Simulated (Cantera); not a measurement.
Source: NASA polynomial tables (part measured, part estimated), evaluated in Cantera. Values are per mole of reaction as written; species without (g) are pure solids or liquids, kept so even where they would boil at 1 bar.

KHF2 = H(g) + K + F2(g)

```csv
T (K),ΔH° (kJ),ΔS° (J/K),ΔG° (kJ),log10 K,condensed phases
300,1149.3,278.1,1065.9,-185.58,"KHF2(s), K(s)"
923,[?],[?],[?],[?],"KHF2(l), K(l)"
973,[?],[?],[?],[?],"KHF2(l), K(l)"
1023,1124.1,234.7,884.0,-45.14,"KHF2(l), K(l)"
1073,1123.4,234.0,872.3,-42.46,"KHF2(l), K(l)"
1123,1122.6,233.3,860.6,-40.03,"KHF2(l), K(l)"
1173,1121.9,232.7,849.0,-37.80,"KHF2(l), K(l)"
1223,[?],[?],[?],[?],"KHF2(l), K(l)"
1273,1120.6,231.6,825.8,-33.88,"KHF2(l), K(l)"
1323,1120.1,231.2,814.2,-32.15,"KHF2(l), K(l)"
1373,[?],[?],[?],[?],"KHF2(l), K(l)"
```

Question: Complete the blanks.

Answer: 
- 923, ΔH° (kJ): 1125.8
- 923, ΔS° (J/K): 236.4
- 923, ΔG° (kJ): 907.6
- 923, log10 K: -51.36
- 973, ΔH° (kJ): 1124.9
- 973, ΔS° (J/K): 235.5
- 973, ΔG° (kJ): 895.8
- 973, log10 K: -48.09
- 1223, ΔH° (kJ): 1121.3
- 1223, ΔS° (J/K): 232.1
- 1223, ΔG° (kJ): 837.4
- 1223, log10 K: -35.76
- 1373, ΔH° (kJ): 1119.5
- 1373, ΔS° (J/K): 230.8
- 1373, ΔG° (kJ): 802.6
- 1373, log10 K: -30.54
